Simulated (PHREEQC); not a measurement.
PHREEQC input (ion-association model with the Davies equation for every ion, phreeqc.dat):

```
SOLUTION 1
  temp 65
  pressure 50
  units mol/kgw
  pH 7 charge
  Cl 6.08
  Na 1.9
  Mn(2) 1.9
  Li 0.38
END
```

Output (species under 1e-08 mol/kgw left out):

```
Initial solution 1.

-----------------------------Solution composition------------------------------

	Elements           Molality       Moles

	Cl                6.080e+00   6.080e+00
	Li                3.800e-01   3.800e-01
	Mn(2)             1.900e+00   1.900e+00
	Na                1.900e+00   1.900e+00

----------------------------Description of solution----------------------------

                                       pH  =   5.277      Charge balance
                                       pe  =   4.000
    Specific Conductance (µS/cm,  65°C)  = 252841
                        Density (g/cm³)  =   1.20411
                               Volume (L)  =   1.13466
                        Activity of water  =   0.891
                 Ionic strength (mol/kgw)  =   2.960e+00
                       Mass of water (kg)  =   1.000e+00
                 Total alkalinity (eq/kg)  =  -3.230e-16
                       Temperature (°C)  =  65.00
                           Pressure (atm)  = 50.00
                  Electrical balance (eq)  =   1.019e-12
 Percent error, 100*(Cat-|An|)/(Cat+|An|)  =   0.00
                               Iterations  =  10
                                  Total H  = 1.110124e+02
                                  Total O  = 5.550622e+01

----------------------------Distribution of species----------------------------

                                               Log       Log       Log    mole V
   Species          Molality    Activity  Molality  Activity     Gamma  cm³/mol

   H+              3.820e-06   5.281e-06    -5.418    -5.277     0.141      0.00
   OH-             1.581e-08   2.185e-08    -7.801    -7.661     0.141      1.31
   H2O             5.551e+01   8.909e-01     1.744    -0.050     0.000     18.33
Cl            6.080e+00
   Cl-             2.240e+00   3.096e+00     0.350     0.491     0.141     19.81
   MnCl3-          7.015e-01   9.696e-01    -0.154    -0.013     0.141     55.32
   MnCl+           6.238e-01   8.622e-01    -0.205    -0.064     0.141      2.00
   MnCl2           5.561e-01   1.099e+00    -0.255     0.041     0.296     54.70
Li            3.800e-01
   Li+             3.800e-01   5.253e-01    -0.420    -0.280     0.141     -0.37
Mn(2)         1.900e+00
   MnCl3-          7.015e-01   9.696e-01    -0.154    -0.013     0.141     55.32
   MnCl+           6.238e-01   8.622e-01    -0.205    -0.064     0.141      2.00
   MnCl2           5.561e-01   1.099e+00    -0.255     0.041     0.296     54.70
   Mn+2            1.862e-02   6.798e-02    -1.730    -1.168     0.562    -14.60
   MnOH+           3.805e-06   5.259e-06    -5.420    -5.279     0.141     (0)
Na            1.900e+00
   Na+             1.900e+00   2.626e+00     0.279     0.419     0.141      1.38

------------------------------Saturation indices-------------------------------

  Phase               SI** log IAP   log K(338 K,  50 atm)

  H2(g)           -18.72    -21.88   -3.16  H2
  H2O(g)           -0.65     -0.05    0.60  H2O
  Halite           -0.69      0.91    1.60  NaCl
  Hausmannite      -5.77     46.51   52.28  Mn3O4
  Manganite        -6.76     18.56   25.32  MnOOH
  O2(g)           -34.28    -37.38   -3.10  O2
  Pyrochroite      -5.90      9.29   15.18  Mn(OH)2
  Pyrolusite       -7.91     27.79   35.70  MnO2:H2O

**For a gas, SI = log10(fugacity). Fugacity = pressure * phi / 1 atm.
  For ideal gases, phi = 1.
```

Precipitation was switched off in this run. Caution: at this ionic strength the ion-association model is outside its range; a Pitzer model would be the better tool where its parameters exist. Under pressure, the constants of complexes without a molar volume in the database are unreliable. Away from 25 °C the constants follow the database's enthalpies or fits; those with neither stay at their 25 °C values. Rows of some solids may be left out of the saturation table. The pe isn't typed and stays at its default of 4, so the indices of metals, sulfur and redox gases mean little. The printed conductance leaves out ions that have no diffusion coefficient in the database. Solids whose constants lack an enthalpy keep their 25 °C log K in the table. Solids without a molar volume get a wrong pressure term in the table.
